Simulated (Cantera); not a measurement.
**Counterflow diffusion flame**

A counterflow diffusion flame at 1.00 bar, nozzles 20 mm apart: fuel side 100 % C2H4 at 525 K, oxidiser side 27.0 % O2, 73.0 % N2 at 823 K, fuel mass flux 1.4 times the oxidiser's; mixture-averaged transport, no radiation.

Detailed kinetics in Cantera: GRI-Mech 3.0 (53 species, 325 reactions). GRI-Mech 3.0 was tuned for natural gas; its chemistry of ethylene as a main component is partial and can be far from experiment. GRI-Mech 3.0 has no aromatics or soot, which form on the fuel side of real flames. The maximum strain rate includes the flame's own expansion and is several times the mean.

```tsv
oxidiser flux (kg/m²/s)	max strain (1/s)	mean strain (1/s)	T max (K)	peak x OH	peak x H	peak x NO	peak x CO	peak x C2H2
0.25	316	56.6	2569	0.0192	0.00991	0.00149	0.176	0.119
0.36	446	81.6	2551	0.0193	0.0103	0.00123	0.171	0.120
0.5	608	113	2536	0.0192	0.0107	0.00107	0.167	0.120
0.72	857	163	2519	0.0189	0.0111	0.000941	0.162	0.119
1	1170	227	2505	0.0187	0.0115	0.000851	0.158	0.119
1.4	1610	317	2491	0.0185	0.0120	0.000773	0.154	0.118
2.1	2360	476	2472	0.0182	0.0125	0.000682	0.150	0.118
```
x: mole fraction; the columns are a selection and need not sum to one.
